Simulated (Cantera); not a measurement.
Standard-state values (1 bar) from the NASA 1993 polynomials, evaluated with Cantera. Values are per mole of reaction as written; species without (g) are pure solids or liquids, kept so even where they would boil at 1 bar. VO: taken at fixed stoichiometry.

2 NO2(g) + 4 V ⇌ 4 VO + N2(g), with ΔH° = -1795.4 kJ and ΔS° = -248.0 J/K at 300 K.

### Question
How far is the shortcut ΔG° ≈ ΔH°(300 K) − T·ΔS°(300 K) from the full temperature-dependent value at 650, 675, 700, 725, 750, 775, 800, 825, 850, 875, 900 K?

### Answer
```json
[
 {"T (K)": "650", "shortcut (kJ)": "-1634.3", "full (kJ)": "-1640.4", "difference (kJ)": "6.1", "difference in log10 K": "-0.49"},
 {"T (K)": "675", "shortcut (kJ)": "-1628.1", "full (kJ)": "-1635.0", "difference (kJ)": "6.9", "difference in log10 K": "-0.54"},
 {"T (K)": "700", "shortcut (kJ)": "-1621.9", "full (kJ)": "-1629.6", "difference (kJ)": "7.8", "difference in log10 K": "-0.58"},
 {"T (K)": "725", "shortcut (kJ)": "-1615.7", "full (kJ)": "-1624.3", "difference (kJ)": "8.7", "difference in log10 K": "-0.62"},
 {"T (K)": "750", "shortcut (kJ)": "-1609.5", "full (kJ)": "-1619.0", "difference (kJ)": "9.6", "difference in log10 K": "-0.67"},
 {"T (K)": "775", "shortcut (kJ)": "-1603.3", "full (kJ)": "-1613.8", "difference (kJ)": "10.5", "difference in log10 K": "-0.71"},
 {"T (K)": "800", "shortcut (kJ)": "-1597.1", "full (kJ)": "-1608.6", "difference (kJ)": "11.5", "difference in log10 K": "-0.75"},
 {"T (K)": "825", "shortcut (kJ)": "-1590.9", "full (kJ)": "-1603.4", "difference (kJ)": "12.6", "difference in log10 K": "-0.80"},
 {"T (K)": "850", "shortcut (kJ)": "-1584.7", "full (kJ)": "-1598.3", "difference (kJ)": "13.6", "difference in log10 K": "-0.84"},
 {"T (K)": "875", "shortcut (kJ)": "-1578.5", "full (kJ)": "-1593.2", "difference (kJ)": "14.7", "difference in log10 K": "-0.88"},
 {"T (K)": "900", "shortcut (kJ)": "-1572.3", "full (kJ)": "-1588.1", "difference (kJ)": "15.9", "difference in log10 K": "-0.92"}
]
```
The shortcut ignores the heat-capacity change of the reaction.
